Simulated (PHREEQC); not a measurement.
**Alkaline etch or developer**

Consider water at 20 °C with 4.4 mmol/kgw KOH, 0.57 mmol/kgw K2SiO3 and 1.4 mmol/kgw (CH3)4NCl. Closed to the air; pH follows from the charge balance.

Computed with PHREEQC (ion-association model, phreeqc.dat).

Question: Give the saturation index SI = log(IAP/K) of Quartz (SiO2), Chalcedony (SiO2), SiO2(a) (SiO2), before anything precipitates. Which could form?

Answer: Quartz -1.16; Chalcedony -1.61; SiO2(a) -2.46. All of them are undersaturated. (pH 11.82.)

(CH3)4N+ isn't in the database: it is added as a free cation with an ion size of 4 Å.

A positive SI says that a solid can form, not how fast.
